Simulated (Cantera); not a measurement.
Charge: 1 mol SiO₂, 1.7 mol C, 0.24 mol N₂, 0.67 mol CH₄, at 1502 °C.

Equilibrium computed with Cantera from the NASA thermochemical tables; the gas is ideal and each condensed phase is pure. Candidate condensed phases: C, C₆H₆, C₇H₈, C₈H₁₈, H₂O, Si, SiC, SiO₂, Si₂N₂O, Si₃N₄; 151 gas species. Mutual solubility and eutectic melting of coexisting phases are not modelled. The tables hold silica as quartz up to 1696 K and as liquid above; real silica turns to tridymite and cristobalite and melts near 1996 K. The numbers say what is thermodynamically allowed, not how fast it happens.

### Question
What share of the Si ends up in condensed phases as a function of P (Pa), at 10, 68, 460, 3200, 22000, 150000, 1000000?

### Answer
```csv
P (Pa),Si condensed (%),as
10,67.9,SiC(s)
68,68.4,SiC(s)
460,68.5,SiC(s)
3200,68.5,SiC(s)
22000,93.4,SiC(s) + Si₂N₂O(s)
150000,99.1,SiC(s) + Si₂N₂O(s)
1000000,100.0,SiO₂(condensed) + Si₂N₂O(s)
```
